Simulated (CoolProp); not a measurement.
Vapour-liquid equilibrium of R134a (1) + CF3OCH3 (HFE-143m) (2) at 1410 kPa; x and y are mole fractions of (1).

Computed with CoolProp (multi-fluid Helmholtz-energy mixture model, Tillner-Roth 1994 and Akasaka 2012; pair parameters Bell 2016).

Question: Give the bubble temperature and the first vapour's composition at x = 0.125, 0.35, 0.65. Is there an azeotrope?

Answer: x = 0.125: 58.2 °C, y = 0.141; x = 0.35: 56.4 °C, y = 0.378; x = 0.65: 54.5 °C, y = 0.672. No azeotrope shows between x = 0.05 and 0.95.

The pair parameters rest on a limited set of measurements; away from them the model extrapolates.
